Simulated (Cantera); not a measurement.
Input: 1 mol CCl4, 0.83 mol F2, equilibrated at 2400 °C and 10.0 mbar.

Method: chemical equilibrium by Gibbs-energy minimisation in Cantera with the NASA 1993 tables (ideal gas, pure condensed phases). Candidate condensed phases: C; 27 gas species. Kinetics and transport are ignored.

Base state: Cl 0.721, F 0.243, CF2 0.0216, CF 0.0130, C3 0.000613, Cl2 0.000200, C 0.000154, ClF 0.000109 (mole fractions); condensed: C(graphite).

Problem. What changes in the equilibrium state with this change: CCl4 replaced by CHF3?

Solution. 
```json
[
 {"species": "F", "before": "0.243", "after": "0.594"},
 {"species": "HF", "before": "0", "after": "0.242"},
 {"species": "CF2", "before": "0.0216", "after": "0.129"},
 {"species": "Cl", "before": "0.721", "after": "0"},
 {"species": "CF", "before": "0.0130", "after": "0.0319"},
 {"species": "H", "before": "0", "after": "0.000341"},
 {"species": "Cl2", "before": "0.000200", "after": "0"},
 {"species": "ClF", "before": "0.000109", "after": "0"},
 {"species": "CF4", "before": "9.69e-6", "after": "0.000347"},
 {"species": "CF3", "before": "4.70e-5", "after": "0.000688"},
 {"species": "C(graphite), mol", "before": "0.796", "after": "0.323"}
]
```
Further candidate phases: C6H6, C7H8, C8H18.

Problem. What changes in the equilibrium state with this change: temperature from 2400 °C to 3075 °C?

Solution. 
| species | before | after |
|---|---|---|
| Cl | 0.721 | 0.655 |
| F | 0.243 | 0.253 |
| C | 0.000154 | 0.0323 |
| C3 | 0.000613 | 0.0305 |
| C2 | 5.84e-5 | 0.0101 |
| CF2 | 0.0216 | 0.000272 |
| CF | 0.0130 | 0.0183 |
| CF3 | 4.70e-5 | 2.26e-8 |
| C4 | 7.31e-7 | 8.33e-5 |
| C5 | 3.69e-6 | 0.000156 |
| Cl2 | 0.000200 | 1.61e-5 |
| C(graphite), mol | 0.796 | 0 |
The tables' values for CCl are old estimates; treat these amounts as uncertain.
